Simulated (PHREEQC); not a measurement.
Predominance of Mn at 25 °C: total Mn 2e-05 mol/kgw, F 0.0047, in an inert sodium salt; pH is set by adding NaOH or an inert acid, and the ionic strength runs from 0.015 to 0.15 mol/kgw over the map. No CO2 enters from the air. The second axis is pe, inside the stability field of water, with full redox equilibrium. Solids allowed: Pyrochroite, Pyrolusite, Manganite, Hausmannite, Bixbyite. Others were left out.  Each point names the form that holds most of the Mn.

Equilibrium calculation in PHREEQC: ion-association model, wateq4f.dat.

Task: Which form predominates at each of these points? (1) pH 13, pe -10 (Eh -0.59 V); (2) pH 11, pe 0 (Eh 0.00 V); (3) pH 13, pe 0 (Eh 0.00 V); (4) pH 3, pe 7 (Eh 0.41 V); (5) pH 11, pe 8 (Eh 0.47 V); (6) pH 8, pe 10 (Eh 0.59 V); (7) pH 12, pe -6 (Eh -0.35 V).

Result: (1) Pyrochroite (solid); (2) Hausmannite (solid); (3) Hausmannite (solid); (4) Mn+2; (5) Pyrolusite (solid); (6) Pyrolusite (solid); (7) Pyrochroite (solid).

Phases and species missing from the database can't appear, and slow reactions may keep a real system off this map.
